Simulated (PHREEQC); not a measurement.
Predominance of Mn at 25 °C: total Mn 2e-06 mol/kgw, in an inert sodium salt; pH is set by adding NaOH or an inert acid, and the ionic strength runs from 0.0010 to 0.40 mol/kgw over the map. No CO2 enters from the air. The second axis is log10 of total C(4) in mol/kgw; Mn is present as Mn(2), closed to oxygen. Only these solids could form: Rhodochrosite, Pyrochroite.  Each point names the form that holds most of the Mn.

Equilibrium calculation in PHREEQC: ion-association model, wateq4f.dat.

```
log total C(4) | pH from 2 to 12 in steps of 0.83
    -1 | A A A A A D D B B B B B B
 -1.42 | A A A A A A D B B B B B B
 -1.83 | A A A A A A A B B B B B C
 -2.25 | A A A A A A A A B B B B C
 -2.67 | A A A A A A A A B B B B C
 -3.08 | A A A A A A A A B B B B C
  -3.5 | A A A A A A A A A B B B C
 -3.92 | A A A A A A A A A B B C C
 -4.33 | A A A A A A A A A A B C C
 -4.75 | A A A A A A A A A A A C C
 -5.17 | A A A A A A A A A A A C C
 -5.58 | A A A A A A A A A A A C C
    -6 | A A A A A A A A A A A C C
```

Key: A = Mn+2, B = Rhodochrosite (solid), C = Pyrochroite (solid), D = MnHCO3+.

Phases and species missing from the database can't appear, and slow reactions may keep a real system off this map.
